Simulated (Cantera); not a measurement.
Input: 1 mol acetone, 0.15 mol O2, 0.37 mol N2, 0.076 mol NH3, held at 21.0 bar.

Method: chemical equilibrium by Gibbs-energy minimisation in Cantera with the NASA 1993 tables (ideal gas, pure condensed phases). Candidate condensed phases: C, C6H6, C7H8, C8H18, H2O; 136 gas species. The feed counts by its element totals alone. Kinetics and transport are ignored.

x: gas mole fraction; n: condensed amount in mol.

| T (°C) | x H2 | x CH4 | x H2O | x CO | x N2 | x CO2 | x HCN | n C(graphite) |
|---|---|---|---|---|---|---|---|---|
| 577 | 0.156 | 0.319 | 0.295 | 0.0128 | 0.142 | 0.0736 | 4.56e-8 | 1.84 |
| 677 | ? | ? | ? | ? | ? | 0.0703 | ? | 1.87 |
| 777 | 0.384 | 0.177 | 0.159 | 0.109 | 0.117 | 0.0533 | 2.36e-6 | 1.82 |
| 877 | 0.480 | 0.113 | 0.0880 | 0.186 | 0.104 | 0.0287 | 9.33e-6 | 1.71 |
| 977 | 0.545 | ? | ? | ? | 0.0947 | ? | ? | 1.63 |
| 1077 | 0.585 | 0.0415 | 0.0183 | 0.260 | 0.0899 | 0.00415 | 7.47e-5 | 1.61 |
| 1177 | 0.609 | 0.0257 | 0.00854 | 0.268 | 0.0875 | 0.00158 | 0.000169 | 1.63 |
| 1277 | 0.622 | 0.0165 | 0.00427 | 0.270 | 0.0862 | 0.000662 | 0.000344 | 1.64 |
| 1377 | 0.630 | 0.0111 | 0.00230 | 0.270 | 0.0854 | 0.000308 | 0.000641 | 1.66 |
| 1477 | 0.634 | 0.00771 | 0.00133 | 0.270 | 0.0848 | 0.000156 | 0.00111 | 1.66 |
| 1577 | 0.637 | 0.00557 | 0.000810 | 0.270 | 0.0842 | 8.56e-5 | 0.00180 | 1.67 |
| 1677 | 0.638 | 0.00416 | 0.000521 | 0.270 | 0.0835 | 5.01e-5 | 0.00278 | 1.66 |

**Question.** Some entries are withheld; supply them.

**Answer.** 
- 677, x H2: 0.267
- 677, x CH4: 0.251
- 677, x H2O: 0.234
- 677, x CO: 0.0447
- 677, x N2: 0.131
- 677, x HCN: 4.18e-7
- 977, x CH4: 0.0687
- 977, x H2O: 0.0411
- 977, x CO: 0.238
- 977, x CO2: 0.0115
- 977, x HCN: 2.88e-5
